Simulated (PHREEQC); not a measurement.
PHREEQC input (Pitzer model, pitzer.dat):

```
SOLUTION 1
  temp 20
  units mol/kgw
  pH 7 charge
  Br 0.99
  Na 0.99
  B 0.66
  Cl 0.112
  Mg 0.056
  C(4) 1 CO2(g) -2
END
```

Output:

```
Initial solution 1.

-----------------------------Solution composition------------------------------

	Elements           Molality       Moles

	B                 6.600e-01   6.600e-01
	Br                9.900e-01   9.900e-01
	C(4)              3.263e-04   3.263e-04  Equilibrium with CO2(g)
	Cl                1.120e-01   1.120e-01
	Mg                5.600e-02   5.600e-02
	Na                9.900e-01   9.900e-01

----------------------------Description of solution----------------------------

                                       pH  =   3.672      Charge balance
                                       pe  =   4.000
    Specific Conductance (µS/cm,  20°C)  = 74496
                        Density (g/cm³)  =   1.09034
                               Volume (L)  =   1.05290
                        Activity of water  =   0.954
                 Ionic strength (mol/kgw)  =   1.158e+00
                       Mass of water (kg)  =   1.000e+00
                 Total alkalinity (eq/kg)  =   9.530e-14
                       Total CO2 (mol/kg)  =   3.263e-04
                       Temperature (°C)  =  20.00
                  Electrical balance (eq)  =  -9.863e-13
 Percent error, 100*(Cat-|An|)/(Cat+|An|)  =  -0.00
                               Iterations  =  23
                         Gamma iterations  =   5
                      Osmotic coefficient  =   0.93391
                         Density of water  =   0.99820
                                  Total H  = 1.129918e+02
                                  Total O  = 5.748654e+01

----------------------------Distribution of species----------------------------

                                                    MacInnes  MacInnes
                                MacInnes       Log       Log       Log    mole V
   Species          Molality    Activity  Molality  Activity     Gamma  cm³/mol

   H+              1.767e-04   2.128e-04    -3.753    -3.672     0.081      0.00
   OH-             7.344e-11   3.068e-11   -10.134   -10.513    -0.379     -2.13
   H2O             5.551e+01   9.539e-01     1.744    -0.021     0.000     18.05
B             6.600e-01
   B(OH)3          6.595e-01   5.554e-01    -0.181    -0.255    -0.075     38.83
   B3O3(OH)4-      1.693e-04   2.624e-05    -3.771    -4.581    -0.810     (0)
   B(OH)4-         4.146e-06   1.436e-06    -5.382    -5.843    -0.461     (0)
   MgB(OH)4+       1.604e-06   9.756e-07    -5.795    -6.011    -0.216     (0)
   B4O5(OH)4-2     1.300e-08   1.779e-10    -7.886    -9.750    -1.864     (0)
Br            9.900e-01
   Br-             9.900e-01   5.520e-01    -0.004    -0.258    -0.254     25.19
C(4)          3.263e-04
   CO2             3.246e-04   3.916e-04    -3.489    -3.407     0.082     34.19
   HCO3-           1.651e-06   7.463e-07    -5.782    -6.127    -0.345     27.34
   CO3-2           3.102e-12   1.442e-13   -11.508   -12.841    -1.333      0.28
   MgCO3           3.085e-12   3.085e-12   -11.511   -11.511     0.000    -17.08
Cl            1.120e-01
   Cl-             1.120e-01   6.652e-02    -0.951    -1.177    -0.226     18.82
Mg            5.600e-02
   Mg+2            5.600e-02   2.711e-02    -1.252    -1.567    -0.315    -19.96
   MgB(OH)4+       1.604e-06   9.756e-07    -5.795    -6.011    -0.216     (0)
   MgOH+           1.905e-10   1.210e-10    -9.720    -9.917    -0.197     (0)
   MgCO3           3.085e-12   3.085e-12   -11.511   -11.511     0.000    -17.08
Na            9.900e-01
   Na+             9.900e-01   7.442e-01    -0.004    -0.128    -0.124     -0.45

------------------------------Saturation indices-------------------------------

  Phase               SI** log IAP   log K(293 K,   1 atm)

  Bischofite       -8.70     -4.04    4.65  MgCl2:6H2O
  Borax            -6.50      5.96   12.46  Na2(B4O5(OH)4):8H2O
  Boric_acid,s     -0.23     -0.26   -0.03  B(OH)3
  Brucite         -11.65    -22.59  -10.94  Mg(OH)2
  CO2(g)           -2.00     -3.41   -1.41  CO2	 Pressure   0.0 atm, phi 1.000
  H2O(g)           -1.65     -0.02    1.63  H2O
  Halite           -2.88     -1.31    1.57  NaCl
  Magnesite        -6.59    -14.41   -7.82  MgCO3
  MgCl2_2H2O      -18.94     -3.96   14.98  MgCl2:2H2O
  MgCl2_4H2O      -11.08     -4.00    7.08  MgCl2:4H2O
  NaB5O8:5H2O      -3.59      2.31    5.89  NaB5O8:5H2O
  NaBO2:4H2O       -6.34      3.23    9.57  NaBO2:4H2O
  Nahcolite        -5.90    -16.64  -10.74  NaHCO3
  Natron          -12.48    -13.30   -0.82  Na2CO3:10H2O
  Trona           -18.40    -29.78  -11.38  Na3H(CO3)2:2H2O

**For a gas, SI = log10(fugacity). Fugacity = pressure * phi / 1 atm.
  For ideal gases, phi = 1.
```

Precipitation was switched off in this run. In brines, pH and single-ion activities rest on the MacInnes convention. Rows of some solids may be left out of the saturation table. The pe isn't typed and stays at its default of 4, so the indices of metals, sulfur and redox gases mean little.
